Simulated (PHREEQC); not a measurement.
PHREEQC input (ion-association model, phreeqc.dat):

```
SOLUTION 1
  temp 25
  units mol/kgw
  pH 7 charge
  Cl 0.18
  Ca 0.09
  Si 2.1e-05
  F 0.000126
  Na 4.2e-05
END
```

Output (species under 1e-12 mol/kgw left out):

```
Initial solution 1.

-----------------------------Solution composition------------------------------

	Elements           Molality       Moles

	Ca                9.000e-02   9.000e-02
	Cl                1.800e-01   1.800e-01
	F                 1.260e-04   1.260e-04
	Na                4.200e-05   4.200e-05
	Si                2.100e-05   2.100e-05

----------------------------Description of solution----------------------------

                                       pH  =   4.218      Charge balance
                                       pe  =   4.000
    Specific Conductance (µS/cm,  25°C)  = 16817
                        Density (g/cm³)  =   1.00521
                               Volume (L)  =   1.00476
                        Activity of water  =   0.995
                 Ionic strength (mol/kgw)  =   2.701e-01
                       Mass of water (kg)  =   1.000e+00
                 Total alkalinity (eq/kg)  =  -8.400e-05
                       Temperature (°C)  =  25.00
                  Electrical balance (eq)  =   2.151e-16
 Percent error, 100*(Cat-|An|)/(Cat+|An|)  =   0.00
                               Iterations  =   9
                                  Total H  = 1.110126e+02
                                  Total O  = 5.550630e+01

----------------------------Distribution of species----------------------------

                                               Log       Log       Log    mole V
   Species          Molality    Activity  Molality  Activity     Gamma  cm³/mol

   H+              7.706e-05   6.058e-05    -4.113    -4.218    -0.105      0.00
   OH-             2.437e-10   1.663e-10    -9.613    -9.779    -0.166     -3.35
   H2O             5.551e+01   9.954e-01     1.744    -0.002     0.000     18.07
Ca            9.000e-02
   Ca+2            9.000e-02   2.672e-02    -1.046    -1.573    -0.527    -17.10
   CaOH+           9.898e-11   7.286e-11   -10.004   -10.138    -0.133     (0)
Cl            1.800e-01
   Cl-             1.800e-01   1.248e-01    -0.745    -0.904    -0.159     18.52
F             1.260e-04
   F-              1.191e-04   8.125e-05    -3.924    -4.090    -0.166     -0.86
   HF              6.937e-06   7.382e-06    -5.159    -5.132     0.027     12.50
   HF2-            3.127e-09   2.301e-09    -8.505    -8.638    -0.133     22.52
   NaF             1.355e-09   1.442e-09    -8.868    -8.841     0.027      7.26
Na            4.200e-05
   Na+             4.200e-05   3.084e-05    -4.377    -4.511    -0.134     -0.85
   NaF             1.355e-09   1.442e-09    -8.868    -8.841     0.027      7.26
Si            2.100e-05
   H4SiO4          2.100e-05   2.235e-05    -4.678    -4.651     0.027     52.08
   H3SiO4-         7.817e-11   5.439e-11   -10.107   -10.264    -0.158     28.43

------------------------------Saturation indices-------------------------------

  Phase               SI** log IAP   log K(298 K,   1 atm)

  Chalcedony       -1.10     -4.65   -3.55  SiO2
  Fluorite          0.85     -9.75  -10.60  CaF2
  H2(g)           -16.48    -19.59   -3.10  H2
  H2O(g)           -1.50     -0.00    1.50  H2O
  Halite           -6.98     -5.41    1.57  NaCl
  O2(g)           -50.32    -53.21   -2.89  O2
  Quartz           -0.67     -4.65   -3.98  SiO2
  SiO2(a)          -1.93     -4.65   -2.71  SiO2

**For a gas, SI = log10(fugacity). Fugacity = pressure * phi / 1 atm.
  For ideal gases, phi = 1.
```

No solid was allowed to form. Examples of supersaturated solids here: Fluorite. Others may be too. SiF6-2 is the database's only silicon fluoride. Rows of some solids may be left out of the saturation table. The pe isn't typed and stays at its default of 4, so the indices of metals, sulfur and redox gases mean little.
